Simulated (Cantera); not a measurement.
A Cantera script and what it prints.

```python
import numpy as np
import cantera as ct

gas_names = """
    C CN CO CO2 C2 CCN CNC C2N2 C2O C3 C3O2 C4 C4N2 C5 N NCO NO NO2 NO3 N2 N2O O O2 O3 Si SiC SiC2 SiN
    SiO SiO2 Si2 Si2C Si2N Si3
""".split()
cond_names = """
    C(gr) Si(cr) Si(L) SiC(b) SiO2(Lqz) SiO2(hqz) SiO2(L) Si2N2O(s) Si3N4(a)
""".split()


# ... load() reads the species with a 1 bar reference pressure and builds the phases ...
atoms = {
    'Si': {'Si': 1},
    'CO2': {'C': 1, 'O': 2},
    'N2': {'N': 2},
}
top_T = {'C(gr)': 4500, 'SiC(b)': 3050, 'Si2N2O(s)': 2100, 'Si3N4(a)': 2400}  # K; cautious upper limits of use, not melting points


# ... equilibrate(T, P, feed) seeds the gas with the atoms and calls Mixture.equilibrate('TP', solver="gibbs", rtol=1e-10, max_steps=50000) ...
results = []
P = 101325  # Pa
for T in [900, 925, 950, 975, 1000, 1025, 1050, 1075, 1100, 1125, 1150, 1175]:
    for m in [0.37, 0.66, 0.95, 1.2, 1.5, 1.8, 2.1, 2.4, 2.7, 3]:
        feed = {'Si': 1, 'CO2': m, 'N2': 9.7}  # mol
        mix = equilibrate(T, P, feed)
        results.append((T, P, feed, dict(zip(mix.species_names, mix.species_moles))))

for T, P, feed, n in results:
    print(f"{T:7g} {feed['CO2']:10.4g}  " + (" + ".join(c for c in cond_names if n.get(c, 0) > 1e-12) or "gas only"))
```

Result:

```
    900       0.37  C(gr) + SiO2(hqz) + Si2N2O(s)
    900       0.66  C(gr) + SiO2(hqz) + Si2N2O(s)
    900       0.95  C(gr) + SiO2(hqz) + Si2N2O(s)
    900        1.2  C(gr) + SiO2(hqz)
    900        1.5  C(gr) + SiO2(hqz)
    900        1.8  C(gr) + SiO2(hqz)
    900        2.1  C(gr) + SiO2(hqz)
    900        2.4  C(gr) + SiO2(hqz)
    900        2.7  C(gr) + SiO2(hqz)
    900          3  C(gr) + SiO2(hqz)
    925       0.37  C(gr) + SiO2(hqz) + Si2N2O(s)
    925       0.66  C(gr) + SiO2(hqz) + Si2N2O(s)
    925       0.95  C(gr) + SiO2(hqz) + Si2N2O(s)
    925        1.2  C(gr) + SiO2(hqz)
    925        1.5  C(gr) + SiO2(hqz)
    925        1.8  C(gr) + SiO2(hqz)
    925        2.1  C(gr) + SiO2(hqz)
    925        2.4  C(gr) + SiO2(hqz)
    925        2.7  C(gr) + SiO2(hqz)
    925          3  SiO2(hqz)
    950       0.37  C(gr) + SiO2(hqz) + Si2N2O(s)
    950       0.66  C(gr) + SiO2(hqz) + Si2N2O(s)
    950       0.95  C(gr) + SiO2(hqz) + Si2N2O(s)
    950        1.2  C(gr) + SiO2(hqz)
    950        1.5  C(gr) + SiO2(hqz)
    950        1.8  C(gr) + SiO2(hqz)
    950        2.1  C(gr) + SiO2(hqz)
    950        2.4  C(gr) + SiO2(hqz)
    950        2.7  SiO2(hqz)
    950          3  SiO2(hqz)
    975       0.37  C(gr) + SiO2(hqz) + Si2N2O(s)
    975       0.66  C(gr) + SiO2(hqz) + Si2N2O(s)
    975       0.95  C(gr) + SiO2(hqz) + Si2N2O(s)
    975        1.2  C(gr) + SiO2(hqz)
    975        1.5  C(gr) + SiO2(hqz)
    975        1.8  C(gr) + SiO2(hqz)
    975        2.1  C(gr) + SiO2(hqz)
    975        2.4  SiO2(hqz)
    975        2.7  SiO2(hqz)
    975          3  SiO2(hqz)
   1000       0.37  C(gr) + SiO2(hqz) + Si2N2O(s)
   1000       0.66  C(gr) + SiO2(hqz) + Si2N2O(s)
   1000       0.95  C(gr) + SiO2(hqz) + Si2N2O(s)
   1000        1.2  C(gr) + SiO2(hqz)
   1000        1.5  C(gr) + SiO2(hqz)
   1000        1.8  C(gr) + SiO2(hqz)
   1000        2.1  C(gr) + SiO2(hqz)
   1000        2.4  SiO2(hqz)
   1000        2.7  SiO2(hqz)
   1000          3  SiO2(hqz)
   1025       0.37  C(gr) + SiO2(hqz) + Si2N2O(s)
   1025       0.66  C(gr) + SiO2(hqz) + Si2N2O(s)
   1025       0.95  C(gr) + SiO2(hqz) + Si2N2O(s)
   1025        1.2  C(gr) + SiO2(hqz)
   1025        1.5  C(gr) + SiO2(hqz)
   1025        1.8  C(gr) + SiO2(hqz)
   1025        2.1  C(gr) + SiO2(hqz)
   1025        2.4  SiO2(hqz)
   1025        2.7  SiO2(hqz)
   1025          3  SiO2(hqz)
   1050       0.37  C(gr) + SiO2(hqz) + Si2N2O(s)
   1050       0.66  C(gr) + SiO2(hqz) + Si2N2O(s)
   1050       0.95  C(gr) + SiO2(hqz) + Si2N2O(s)
   1050        1.2  C(gr) + SiO2(hqz)
   1050        1.5  C(gr) + SiO2(hqz)
   1050        1.8  C(gr) + SiO2(hqz)
   1050        2.1  SiO2(hqz)
   1050        2.4  SiO2(hqz)
   1050        2.7  SiO2(hqz)
   1050          3  SiO2(hqz)
   1075       0.37  C(gr) + SiO2(hqz) + Si2N2O(s)
   1075       0.66  C(gr) + SiO2(hqz) + Si2N2O(s)
   1075       0.95  C(gr) + SiO2(hqz) + Si2N2O(s)
   1075        1.2  C(gr) + SiO2(hqz)
   1075        1.5  C(gr) + SiO2(hqz)
   1075        1.8  C(gr) + SiO2(hqz)
   1075        2.1  SiO2(hqz)
   1075        2.4  SiO2(hqz)
   1075        2.7  SiO2(hqz)
   1075          3  SiO2(hqz)
   1100       0.37  C(gr) + SiO2(hqz) + Si2N2O(s)
   1100       0.66  C(gr) + SiO2(hqz) + Si2N2O(s)
   1100       0.95  C(gr) + SiO2(hqz) + Si2N2O(s)
   1100        1.2  C(gr) + SiO2(hqz)
   1100        1.5  C(gr) + SiO2(hqz)
   1100        1.8  C(gr) + SiO2(hqz)
   1100        2.1  SiO2(hqz)
   1100        2.4  SiO2(hqz)
   1100        2.7  SiO2(hqz)
   1100          3  SiO2(hqz)
   1125       0.37  C(gr) + SiO2(hqz) + Si2N2O(s)
   1125       0.66  C(gr) + SiO2(hqz) + Si2N2O(s)
   1125       0.95  C(gr) + SiO2(hqz) + Si2N2O(s)
   1125        1.2  C(gr) + SiO2(hqz)
   1125        1.5  C(gr) + SiO2(hqz)
   1125        1.8  C(gr) + SiO2(hqz)
   1125        2.1  SiO2(hqz)
   1125        2.4  SiO2(hqz)
   1125        2.7  SiO2(hqz)
   1125          3  SiO2(hqz)
   1150       0.37  C(gr) + SiO2(hqz) + Si2N2O(s)
   1150       0.66  C(gr) + SiO2(hqz) + Si2N2O(s)
   1150       0.95  C(gr) + SiO2(hqz) + Si2N2O(s)
   1150        1.2  C(gr) + SiO2(hqz)
   1150        1.5  C(gr) + SiO2(hqz)
   1150        1.8  C(gr) + SiO2(hqz)
   1150        2.1  SiO2(hqz)
   1150        2.4  SiO2(hqz)
   1150        2.7  SiO2(hqz)
   1150          3  SiO2(hqz)
   1175       0.37  C(gr) + SiO2(hqz) + Si2N2O(s)
   1175       0.66  C(gr) + SiO2(hqz) + Si2N2O(s)
   1175       0.95  C(gr) + SiO2(hqz) + Si2N2O(s)
   1175        1.2  C(gr) + SiO2(hqz)
   1175        1.5  C(gr) + SiO2(hqz)
   1175        1.8  C(gr) + SiO2(hqz)
   1175        2.1  SiO2(hqz)
   1175        2.4  SiO2(hqz)
   1175        2.7  SiO2(hqz)
   1175          3  SiO2(hqz)
```

Equilibrium computed with Cantera from the NASA thermochemical tables; the gas is ideal and each condensed phase is pure. N2 is the only nitrogen source here; it is nearly inert below about 1500 K, so the nitride shown seldom forms there in practice. Mutual solubility and eutectic melting of coexisting phases are not modelled. The tables hold silica as quartz up to 1696 K and as liquid above; real silica turns to tridymite and cristobalite and melts near 1996 K.
